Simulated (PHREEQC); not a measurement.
PHREEQC input (ion-association model, wateq4f.dat):

```
SOLUTION 1
  temp 25
  units mol/kgw
  pH 7 charge
  Cl 0.1702
  Sr 0.0051
  S(6) 0.17
  Na 0.5
END
```

Output (species under 1e-10 mol/kgw left out):

```
Initial solution 1.

-----------------------------Solution composition------------------------------

	Elements           Molality       Moles

	Cl                1.702e-01   1.702e-01
	Na                5.000e-01   5.000e-01
	S(6)              1.700e-01   1.700e-01
	Sr                5.100e-03   5.100e-03

----------------------------Description of solution----------------------------

                                       pH  =   7.232      Charge balance
                                       pe  =   4.000
                        Activity of water  =   0.987
                 Ionic strength (mol/kgw)  =   5.711e-01
                       Mass of water (kg)  =   1.000e+00
                 Total alkalinity (eq/kg)  =   2.187e-17
                       Temperature (°C)  =  25.00
                  Electrical balance (eq)  =   1.197e-12
 Percent error, 100*(Cat-|An|)/(Cat+|An|)  =   0.00
                               Iterations  =   7
                                  Total H  = 1.110124e+02
                                  Total O  = 5.618622e+01

----------------------------Distribution of species----------------------------

                                               Log       Log       Log    mole V
   Species          Molality    Activity  Molality  Activity     Gamma  cm³/mol

   OH-             2.709e-07   1.685e-07    -6.567    -6.773    -0.206     (0)
   H+              7.711e-08   5.861e-08    -7.113    -7.232    -0.119      0.00
   H2O             5.551e+01   9.866e-01     1.744    -0.006     0.000     18.07
Cl            1.702e-01
   Cl-             1.702e-01   1.080e-01    -0.769    -0.967    -0.198     (0)
Na            5.000e-01
   Na+             4.479e-01   3.167e-01    -0.349    -0.499    -0.151     (0)
   NaSO4-          5.209e-02   3.565e-02    -1.283    -1.448    -0.165     (0)
S(6)          1.700e-01
   SO4-2           1.154e-01   2.246e-02    -0.938    -1.649    -0.711     (0)
   NaSO4-          5.209e-02   3.565e-02    -1.283    -1.448    -0.165     (0)
   SrSO4           2.505e-03   2.858e-03    -2.601    -2.544     0.057     (0)
   HSO4-           1.947e-07   1.280e-07    -6.711    -6.893    -0.182     (0)
Sr            5.100e-03
   Sr+2            2.595e-03   6.524e-04    -2.586    -3.185    -0.600     (0)
   SrSO4           2.505e-03   2.858e-03    -2.601    -2.544     0.057     (0)
   SrOH+           8.369e-10   5.632e-10    -9.077    -9.249    -0.172     (0)

------------------------------Saturation indices-------------------------------

  Phase               SI** log IAP   log K(298 K,   1 atm)

  Celestite         1.80     -4.83   -6.63  SrSO4
  H2(g)           -22.46    -25.61   -3.15  H2
  H2O(g)           -1.52     -0.01    1.51  H2O
  Halite           -3.05     -1.47    1.58  NaCl
  Mirabilite       -1.59     -2.71   -1.11  Na2SO4:10H2O
  O2(g)           -38.27    -41.16   -2.89  O2
  Thenardite       -2.47     -2.65   -0.18  Na2SO4

**For a gas, SI = log10(fugacity). Fugacity = pressure * phi / 1 atm.
  For ideal gases, phi = 1.
```

Precipitation was switched off in this run. Saturation is exceeded, for instance for Celestite; the values hold only as long as no solid forms. Rows of some solids may be left out of the saturation table. The pe isn't typed and stays at its default of 4, so the indices of metals, sulfur and redox gases mean little.
